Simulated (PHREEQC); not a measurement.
PHREEQC input (ion-association model, wateq4f.dat):

```
SOLUTION 1
  temp 40
  units mol/kgw
  pH 7 charge
  As(5) 0.002
  S(6) 0.24
  Cl 0.00078
  Fe(3) 0.00026
SOLUTION 2
  temp 40
  units mol/kgw
  pH 7 charge
  Cl 0.065
  S(6) 0.00602
  Li 0.01
  Fe(3) 0.00068
END
SELECTED_OUTPUT 1
  -reset false
  -pH true
  -pe true
  -ionic_strength true
  -water true
  -totals As Cl Fe Li S As(3) As(5) Fe(2) Fe(3) S(-2)
    S(6)
  -molalities H+ H3AsO4 Cl- Fe+2 Li+ SO4-2 Fe+3 FeOH+2 FeOH+ Fe(OH)3-
    FeSO4+ FeCl+2 FeCl2+ FeCl3 FeSO4 HSO4- H2S HS- S-2 O2
    Fe(OH)2+ Fe(OH)3 Fe(OH)4- Fe(OH)2 LiSO4- FeHSO4+ OH- FeHSO4+2 Fe(SO4)2- Fe2(OH)2+4
    Fe3(OH)4+5 Fe(HS)2 Fe(HS)3- H2AsO3- HAsO3-2 AsO3-3 H4AsO3+ H2AsO4- HAsO4-2 AsO4-3
    H3AsO3 As3S4(HS)2- AsS(OH)(HS)- FeCl+
  -equilibrium_phases Fe(OH)3(a) Scorodite
PRINT
  -reset false
MIX 1
  1 1
  2 0
EQUILIBRIUM_PHASES 1
  Fe(OH)3(a) 0 0
  Scorodite 0 0
  O2(g) -0.68 10
END
# ... the last block is repeated for the other 20 points of share of solution B
```

Selected output (columns that matter, 11 of 21 rows; share of solution B added in front):

```
share of solution B	pH	mu	As	Cl	Fe	Li	S	m_H+	m_H3AsO4	m_Cl-	m_Li+	m_SO4-2	m_Fe+3	m_FeSO4+
0	0.68963	0.28445	0.002	0.00078	0.00026	0	0.24	0.26203	0.0019392	0.00077991	0	0.021847	8.0753e-06	9.8884e-05
0.1	0.72127	0.2651	0.0018	0.007202	0.000302	0.001	0.2166	0.2428	0.0017417	0.007201	0.00097688	0.02067	9.7892e-06	0.00011941
0.2	0.75566	0.24557	0.0016	0.013624	0.000344	0.002	0.1932	0.22348	0.0015444	0.013622	0.0019553	0.019406	1.1705e-05	0.00014177
0.3	0.79338	0.22584	0.0014	0.020046	0.000386	0.003	0.16981	0.20405	0.0013476	0.020042	0.0029357	0.018037	1.3888e-05	0.00016624
0.4	0.83514	0.20584	0.0012	0.026468	0.000428	0.004	0.14641	0.1845	0.0011512	0.026461	0.0039186	0.016541	1.6441e-05	0.00019316
0.5	0.88197	0.18553	0.001	0.03289	0.00047	0.005	0.12301	0.16478	0.00095533	0.03288	0.0049047	0.014886	1.9534e-05	0.00022286
0.6	0.93535	0.16481	0.0008	0.039312	0.000512	0.006	0.099612	0.14486	0.00076029	0.039297	0.0058955	0.013027	2.3482e-05	0.00025564
0.7	0.99755	0.14355	0.0006	0.045734	0.000554	0.007	0.076214	0.12467	0.00056634	0.045712	0.0068927	0.010898	2.8941e-05	0.00029147
0.8	1.0723	0.12154	0.0004	0.052156	0.000596	0.008	0.052816	0.10407	0.00037403	0.052121	0.0078998	0.0083884	3.7606e-05	0.00032885
0.9	1.1666	0.098409	0.0002	0.058578	0.000638	0.009	0.029418	0.082873	0.00018442	0.058517	0.0089232	0.005303	5.5713e-05	0.00035822
1	1.2966	0.073675	0	0.065	0.00068	0.01	0.00602	0.060542	0	0.06481	0.0099778	0.0012498	0.00014191	0.00026345
```

The database's scorodite may be far more soluble than the real mineral, and it has no iron arsenate complexes; the constant wasn't checked at its source. Away from 25 °C the constants follow the database's enthalpies or fits; those with neither stay at their 25 °C values.
